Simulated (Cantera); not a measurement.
A closed system holds: 1 mol C, 0.037 mol CO2, 2.4 mol N2, equilibrated at 5.90 bar.

Method: chemical equilibrium by Gibbs-energy minimisation in Cantera with the NASA 1993 tables (ideal gas, pure condensed phases). Candidate condensed phases: C; 45 gas species. Ions and electrons are included (thermal ionisation). Kinetics and transport are ignored.

Problem. What share of the C ends up in condensed phases as a function of T (K), at 2000, 2500, 3000, 3500, 4000, 4500, 5000?

Solution. 
| T (K) | C condensed (%) | as |
|---|---|---|
| 2000 | 92.9 | C(graphite) |
| 2500 | 92.8 | C(graphite) |
| 3000 | 92.1 | C(graphite) |
| 3500 | 81.8 | C(graphite) |
| 4000 | 0.0 | - |
| 4500 | 0.0 | - |
| 5000 | 0.0 | - |
